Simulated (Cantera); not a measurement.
Cantera run, input and output.

```python
import numpy as np
import cantera as ct

gas = ct.Solution("gri30.yaml")
gas.TPX = 1298, 100000, {'CH2O': 0.0096, 'O2': 0.037, 'N2': 1, 'H2O': 0.0017}
reactor = ct.IdealGasConstPressureReactor(gas, energy="off", clone=False)
net = ct.ReactorNet([reactor])
net.rtol, net.atol = 1e-08, 1e-18
show = ['CH2O', 'O2', 'CO', 'H2', 'H2O2']
times = np.geomspace(7e-05, 6, 10)

steps = ct.SolutionArray(gas, extra=["t"])
rows = []
print(f"{'t/s':>10s}{'T/K':>9s}{'P/Pa':>11s}" + "".join(f"{s:>11s}" for s in show))
for t in times:
    while net.time < t:
        t_next = net.step()
        steps.append(gas.state, t=t_next)
    rows.append([np.interp(t, steps.t, y) for y in (steps.T, steps.P, *steps(*show).X.T)])
    print(f"{t:10.3e}{rows[-1][0]:9.1f}{rows[-1][1]:11.4g}" + "".join(f"{x:11.3e}" for x in rows[-1][2:]))
rate = np.gradient(steps.T, steps.t)
print("integrator steps:", len(steps.t))
if steps.T.max() > steps.T[0] + 200:
    print(f"time of steepest temperature rise: {steps.t[rate.argmax()]:.4e} s")
gas.TPX = 1298, 100000, {'CH2O': 0.0096, 'O2': 0.037, 'N2': 1, 'H2O': 0.0017}
gas.equilibrate("TP")
print(f"equilibrium (TP): T = {gas.T:.1f} K  " + "  ".join(f"{s} {gas[s].X[0]:.3e}" for s in show))
```

Result:

```
       t/s      T/K       P/Pa       CH2O         O2         CO         H2       H2O2
 7.000e-05   1298.0      1e+05  9.146e-03  3.528e-02  1.196e-05  3.723e-06  1.663e-06
 2.473e-04   1298.0      1e+05  8.946e-03  3.515e-02  2.106e-04  6.503e-05  2.760e-05
 8.736e-04   1298.0      1e+05  1.998e-03  3.222e-02  6.972e-03  1.871e-03  1.286e-04
 3.086e-03   1298.0      1e+05  8.501e-13  2.720e-02  2.490e-03  7.422e-05  2.266e-07
 1.090e-02   1298.0      1e+05  2.906e-15  2.625e-02  2.831e-04  8.173e-06  5.570e-08
 3.852e-02   1298.0      1e+05  5.744e-18  2.614e-02  2.268e-05  7.122e-07  7.932e-09
 1.361e-01   1298.0      1e+05  4.382e-18  2.614e-02  1.317e-06  6.844e-08  9.981e-10
 4.807e-01   1298.0      1e+05 -8.331e-20  2.614e-02  4.821e-08  1.166e-08  1.968e-10
 1.698e+00   1298.0      1e+05  1.307e-19  2.614e-02  9.262e-09  6.054e-09  1.020e-10
 6.000e+00   1298.0      1e+05  2.209e-23  2.614e-02  8.380e-09  5.622e-09  9.411e-11
integrator steps: 2093
equilibrium (TP): T = 1298.0 K  CH2O 2.216e-23  O2 2.606e-02  CO 8.391e-09  H2 5.630e-09  H2O2 9.397e-11
```

Detailed kinetics in Cantera: GRI-Mech 3.0 (53 species, 325 reactions).
